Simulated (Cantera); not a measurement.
Charge: 1 mol SiH₂Cl₂, 0.017 mol CH₄, 1400 mol H₂.

These are equilibrium values from Cantera (NASA tables, ideal gas, pure condensed phases), not measurements of a reactor. Candidate condensed phases: C, C₆H₆, C₇H₈, C₈H₁₈, Si, SiC; 109 gas species. Mutual solubility and eutectic melting of coexisting phases are not modelled. The tables' values for SiCl₃ are old estimates. Rates play no part.

Stable condensed phases, one row left out:

```
T in °C \ P in Pa
            100    240    560   1300   3200   7500  18000  42000 100000
   2302       A      A      A      A      A      A      A      A      A
   2202       A      A      A      A      A      A      A      A      A
   2102       A      A      A      A      A      A      A      A      A
   2002       A      A      A      A      A      A      A      A      A
   1902       A      A      A      A      A      A      A      A      A
   1802       A      A      A      A      A      A      A      B      B
   1602       A      A      A      C      D      D      D      D      B
   1502       C      C      D      D      D      D      D      D      B
   1402       D      D      D      D      D      D      D      D      B
   1302       D      D      D      D      D      D      D      D      B
   1202       D      D      D      D      D      D      D      D      B
   1102       D      D      D      D      D      D      D      D      B
   1002       D      D      D      D      D      D      D      D      B
```

A: gas only; B: Si; C: SiC; D: Si + SiC.

Q: Give the row for 1702 °C.

A: 100: gas only; 240: gas only; 560: gas only; 1300: gas only; 3200: gas only; 7500: Si; 18000: Si + SiC; 42000: Si; 100000: Si.
